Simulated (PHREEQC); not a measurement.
PHREEQC input (ion-association model, phreeqc.dat):

```
SOLUTION 1
  temp 20
  units mol/kgw
  pH 7 charge
  Cl 0.0036
  Ba 0.0018
END
```

Output (species under 1e-12 mol/kgw left out):

```
Initial solution 1.

-----------------------------Solution composition------------------------------

	Elements           Molality       Moles

	Ba                1.800e-03   1.800e-03
	Cl                3.600e-03   3.600e-03

----------------------------Description of solution----------------------------

                                       pH  =   7.079      Charge balance
                                       pe  =   4.000
    Specific Conductance (µS/cm,  20°C)  = 414
                        Density (g/cm³)  =   0.99854
                               Volume (L)  =   1.00184
                        Activity of water  =   1.000
                 Ionic strength (mol/kgw)  =   5.400e-03
                       Mass of water (kg)  =   1.000e+00
                 Total alkalinity (eq/kg)  =  -5.543e-20
                       Temperature (°C)  =  20.00
                  Electrical balance (eq)  =   2.935e-14
 Percent error, 100*(Cat-|An|)/(Cat+|An|)  =   0.00
                               Iterations  =   4
                                  Total H  = 1.110124e+02
                                  Total O  = 5.550622e+01

----------------------------Distribution of species----------------------------

                                               Log       Log       Log    mole V
   Species          Molality    Activity  Molality  Activity     Gamma  cm³/mol

   H+              8.944e-08   8.336e-08    -7.048    -7.079    -0.031      0.00
   OH-             8.886e-08   8.211e-08    -7.051    -7.086    -0.034     -4.29
   H2O             5.551e+01   9.999e-01     1.744    -0.000     0.000     18.05
Ba            1.800e-03
   Ba+2            1.800e-03   1.320e-03    -2.745    -2.880    -0.135    -12.91
   BaOH+           5.790e-10   5.364e-10    -9.237    -9.271    -0.033     (0)
Cl            3.600e-03
   Cl-             3.600e-03   3.328e-03    -2.444    -2.478    -0.034     17.94

------------------------------Saturation indices-------------------------------

  Phase               SI** log IAP   log K(293 K,   1 atm)

  H2(g)           -22.20    -25.29   -3.09  H2
  H2O(g)           -1.63     -0.00    1.63  H2O
  O2(g)           -40.59    -43.45   -2.85  O2

**For a gas, SI = log10(fugacity). Fugacity = pressure * phi / 1 atm.
  For ideal gases, phi = 1.
```

No solid was allowed to form. Species that the database lacks are ignored. Rows of some solids may be left out of the saturation table. The pe isn't typed and stays at its default of 4, so the indices of metals, sulfur and redox gases mean little.
